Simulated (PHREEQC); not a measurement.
Solution (20 °C): 0.0089 mol/kgw NaAsO2 and 0.039 mol/kgw NH3. Closed to the air; pH follows from the charge balance.

All values are PHREEQC results (ion-association model, wateq4f.dat), not measurements.

### Question
The ionic strength comes out as 0.00975 mol/kgw. What activity coefficients do OH-, H2AsO3-, NH4+, Na+, HAsO3-2 get?

### Answer
OH- 0.90, H2AsO3- 0.90, NH4+ 0.90, Na+ 0.91, HAsO3-2 0.67.

No solid was allowed to form.
